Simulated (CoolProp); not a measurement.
The fluid at 205.05 K and 8.37 MPa is throttled through a valve to 0.207 MPa with no heat exchange. The same conditions are run with several fluids, on thermodynamics alone (safety and materials aside).

The numbers come from the reference Helmholtz-energy equation of state of each fluid (C2F6 (R116): Lemmon 2006; acetone: Lemmon 2006; R1224YDZ: Akasaka 2023; ammonia: Gao 2020; n-hexane: Thol 2019) in CoolProp.

| fluid | temperature change (K) | final density (kg/m³) |
|---|---|---|
| C2F6 (R116) | +2.3 | 1550 |
| acetone | +3.5 | 881 |
| R1224YDZ | +3.5 | 1590 |
| ammonia | +1.8 | 721 |
| n-hexane | +4.3 | 732 |
